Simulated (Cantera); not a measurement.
What does this Cantera script print?

```python
import numpy as np
import cantera as ct

gas = ct.Solution("gri30.yaml")
gas.TPX = 1498, 190000, {'C2H4': 0.0061, 'O2': 0.0047, 'N2': 1}
reactor = ct.IdealGasConstPressureReactor(gas, energy="off", clone=False)
net = ct.ReactorNet([reactor])
net.rtol, net.atol = 1e-08, 1e-18
show = ['C2H4', 'O2', 'CH2O', 'CO', 'H2']
times = np.geomspace(0.0002, 60, 12)

steps = ct.SolutionArray(gas, extra=["t"])
rows = []
print(f"{'t/s':>10s}{'T/K':>9s}{'P/Pa':>11s}" + "".join(f"{s:>11s}" for s in show))
for t in times:
    while net.time < t:
        t_next = net.step()
        steps.append(gas.state, t=t_next)
    rows.append([np.interp(t, steps.t, y) for y in (steps.T, steps.P, *steps(*show).X.T)])
    print(f"{t:10.3e}{rows[-1][0]:9.1f}{rows[-1][1]:11.4g}" + "".join(f"{x:11.3e}" for x in rows[-1][2:]))
rate = np.gradient(steps.T, steps.t)
print("integrator steps:", len(steps.t))
if steps.T.max() > steps.T[0] + 200:
    print(f"time of steepest temperature rise: {steps.t[rate.argmax()]:.4e} s")
gas.TPX = 1498, 190000, {'C2H4': 0.0061, 'O2': 0.0047, 'N2': 1}
gas.equilibrate("TP")
print(f"equilibrium (TP): T = {gas.T:.1f} K  " + "  ".join(f"{s} {gas[s].X[0]:.3e}" for s in show))
```

Result:

```
       t/s      T/K       P/Pa       C2H4         O2       CH2O         CO         H2
 2.000e-04   1498.0    1.9e+05  3.872e-03  3.687e-03  5.128e-05  9.642e-04  1.697e-03
 6.294e-04   1498.0    1.9e+05  6.644e-04  1.246e-03  8.116e-06  4.027e-03  4.727e-03
 1.981e-03   1498.0    1.9e+05  1.548e-04  5.340e-04  2.017e-06  4.753e-03  5.119e-03
 6.234e-03   1498.0    1.9e+05  4.801e-05  2.296e-04  6.383e-07  5.028e-03  5.135e-03
 1.962e-02   1498.0    1.9e+05  1.979e-05  8.558e-05  2.044e-07  5.147e-03  5.108e-03
 6.175e-02   1498.0    1.9e+05  1.117e-05  2.480e-05  6.057e-08  5.182e-03  5.107e-03
 1.943e-01   1498.0    1.9e+05  9.177e-06  3.743e-06  1.801e-08  5.170e-03  5.150e-03
 6.116e-01   1498.0    1.9e+05  9.085e-06  4.098e-08  1.084e-08  5.117e-03  5.281e-03
 1.925e+00   1498.0    1.9e+05  9.341e-06  1.017e-13  9.759e-09  5.050e-03  5.567e-03
 6.058e+00   1498.0    1.9e+05  9.575e-06  5.477e-14  7.705e-09  5.201e-03  5.996e-03
 1.906e+01   1498.0    1.9e+05  9.639e-06  3.460e-14  4.601e-09  5.838e-03  6.716e-03
 6.000e+01   1498.0    1.9e+05  9.340e-06  1.265e-14  1.641e-09  7.020e-03  8.000e-03
integrator steps: 2136
equilibrium (TP): T = 1498.0 K  C2H4 1.727e-07  O2 5.083e-24  CH2O 8.117e-11  CO 9.201e-03  H2 1.056e-02
```

Computed with Cantera and GRI-Mech 3.0 (53 species, 325 reactions). GRI-Mech 3.0 was tuned for natural gas; its chemistry of ethylene as a main component is partial and can be far from experiment.
